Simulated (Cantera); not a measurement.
Charge: 1 mol SiC, a varied amount of CO2, 1.5 mol N2, held at 0.300 Pa.

Equilibrium computed with Cantera from the NASA thermochemical tables; the gas is ideal and each condensed phase is pure. Candidate condensed phases: C, Si, SiC, SiO2, Si2N2O, Si3N4; 34 gas species. The tables hold silica as quartz up to 1696 K and as liquid above; real silica turns to tridymite and cristobalite and melts near 1996 K. Rates play no part.

Stable condensed phases, one row left out:

```
T in K \ n(CO2) in mol
         0.33 0.43 0.57 0.75 0.98  1.3  1.7  2.2  2.9  3.9
   2000     A    A    A    A    B    B    B    B    B    B
   1950     A    A    A    A    B    B    B    B    B    B
   1900     C    C    D    D    D    B    B    B    B    B
   1800     D    D    D    D    D    D    B    B    B    B
   1750     D    D    D    D    D    D    B    B    B    E
   1700     D    D    D    D    D    D    D    B    E    E
   1650     D    D    D    D    D    D    D    E    E    E
   1600     D    D    D    D    D    D    D    E    E    E
   1550     D    D    D    D    D    D    D    E    E    E
   1500     D    D    D    D    D    D    D    E    E    E
```

A: C; B: gas only; C: C + SiC; D: SiC; E: SiO2.

Problem. Give the row for 1850 K.

Solution. 0.33: SiC; 0.43: SiC; 0.57: SiC; 0.75: SiC; 0.98: SiC; 1.3: gas only; 1.7: gas only; 2.2: gas only; 2.9: gas only; 3.9: gas only.
